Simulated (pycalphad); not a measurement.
Source of the numbers: pycalphad with the COST 507 light-alloy database (1999); pressure 1 atm. The database dates from 1999; later assessments differ in places, in temperatures and in the compounds included. Phase fractions are per mole of atoms.

**Question.** Give the equilibrium state of Al-40.4N (at.%) at 1877 °C.

**Answer.** 
```
T = 2150.00 K, P = 101325 Pa, N = 1 mol of atoms
G = -214650 J/mol, H = -80062 J/mol, S = 62.60 J/(mol K)  (SER reference)
chemical potentials (J/mol): Al -143107, N -320193
phase             fraction      x(Al)       x(N)
ALN                 0.8075     0.5000     0.5000
LIQUID              0.1925     0.9988     0.0012
```

**Question.** Give the equilibrium state of Al-40.4N (at.%) at 377 °C.

**Answer.** 
```
T = 650.00 K, P = 101325 Pa, N = 1 mol of atoms
G = -140319 J/mol, H = -121047 J/mol, S = 29.65 J/(mol K)  (SER reference)
chemical potentials (J/mol): Al -22376, N -314314
phase             fraction      x(Al)       x(N)
ALN                 0.8080     0.5000     0.5000
FCC_A1              0.1920     1.0000      1e-14
```

Database names, with the compositions (at.%) that they take in these runs: ALN: Al 50 N 50. FCC_A1 is fcc.
